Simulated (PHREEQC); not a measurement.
PHREEQC input (ion-association model, phreeqc.dat):

```
SOLUTION 1
  temp 25
  units mol/kgw
  pH 7 charge
  N(5) 0.073
  Na 0.073
END
```

Output (species under 1e-10 mol/kgw left out):

```
Initial solution 1.

-----------------------------Solution composition------------------------------

	Elements           Molality       Moles

	N(5)              7.300e-02   7.300e-02
	Na                7.300e-02   7.300e-02

----------------------------Description of solution----------------------------

                                       pH  =   6.984      Charge balance
                                       pe  =   4.000
    Specific Conductance (µS/cm,  25°C)  = 7537
                        Density (g/cm³)  =   1.00115
                               Volume (L)  =   1.00505
                        Activity of water  =   0.998
                 Ionic strength (mol/kgw)  =   7.300e-02
                       Mass of water (kg)  =   1.000e+00
                 Total alkalinity (eq/kg)  =  -5.099e-18
                       Temperature (°C)  =  25.00
                  Electrical balance (eq)  =  -2.246e-14
 Percent error, 100*(Cat-|An|)/(Cat+|An|)  =  -0.00
                               Iterations  =   4
                                  Total H  = 1.110124e+02
                                  Total O  = 5.572522e+01

----------------------------Distribution of species----------------------------

                                               Log       Log       Log    mole V
   Species          Molality    Activity  Molality  Activity     Gamma  cm³/mol

   H+              1.239e-07   1.038e-07    -6.907    -6.984    -0.077      0.00
   OH-             1.239e-07   9.723e-08    -6.907    -7.012    -0.105     -3.80
   H2O             5.551e+01   9.975e-01     1.744    -0.001     0.000     18.07
N(5)          7.300e-02
   NO3-            7.300e-02   5.682e-02    -1.137    -1.246    -0.109     29.72
Na            7.300e-02
   Na+             7.300e-02   5.863e-02    -1.137    -1.232    -0.095     -1.15

------------------------------Saturation indices-------------------------------

  Phase               SI** log IAP   log K(298 K,   1 atm)

  H2(g)           -22.02    -25.12   -3.10  H2
  H2O(g)           -1.50     -0.00    1.50  H2O
  O2(g)           -39.26    -42.15   -2.89  O2

**For a gas, SI = log10(fugacity). Fugacity = pressure * phi / 1 atm.
  For ideal gases, phi = 1.
```

Precipitation was switched off in this run. Rows of some solids may be left out of the saturation table. The pe isn't typed and stays at its default of 4, so the indices of metals, sulfur and redox gases mean little.
